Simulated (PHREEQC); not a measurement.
0.38 g of hydrous ferric oxide (600 m²/g; 0.2 weak and 0.005 strong sites per Fe, Dzombak-Morel constants, diffuse double layer) in 1 kg of water with 0.01 mol/kgw of an inert sodium salt and 4.3e-05 mol CdCl2, at 25 °C; the pH is set by adding NaOH or the inert anion's acid. O2 is buffered at 0.21 atm. CO2 from the air is kept out. Nothing may precipitate in this run.

Computed with PHREEQC (ion-association model, wateq4f.dat).

| pH | Cd sorbed (%) | surface charge σ (C/m²) | surface potential ψ (mV) |
|---|---|---|---|
| 4 | 0.0 | 0.218 | 184 |
| 4.5 | 0.1 | 0.161 | 169 |
| 5 | 0.7 | 0.114 | 152 |
| 5.5 | 4.7 | 0.077 | 132 |
| 6 | 20.2 | 0.051 | 111 |
| 6.5 | 42.3 | 0.032 | 88 |
| 7 | 63.4 | 0.019 | 64 |
| 7.5 | 89.1 | 0.010 | 38 |
| 8 | 98.5 | 0.003 | 11 |
| 8.5 | 99.8 | -0.004 | -16 |
| 9 | 100.0 | -0.011 | -43 |
| 9.5 | 100.0 | -0.022 | -70 |
| 10 | 100.0 | -0.037 | -95 |
| 10.5 | 100.0 | -0.059 | -118 |
| 11 | 100.0 | -0.092 | -138 |
| 11.5 | 100.0 | -0.141 | -155 |
| 12 | 100.0 | -0.213 | -164 |
